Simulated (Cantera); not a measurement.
Source: NASA polynomial tables (part measured, part estimated), evaluated in Cantera. Values are per mole of reaction as written; species without (g) are pure solids or liquids, kept so even where they would boil at 1 bar.

**Question.** Between 300 and 1575 K, where is each reaction favourable under standard conditions?
- 7 B + 3 NO2(g) = 3 BN + 2 B2O3(g)

**Answer.** 
- 7 B + 3 NO2(g) = 3 BN + 2 B2O3(g): ΔG° is -2482 kJ at 300 K and -2284 kJ at 1575 K; it stays negative (K > 1). ΔH° is -2539 kJ and ΔS° -162 J/K at 1575 K.
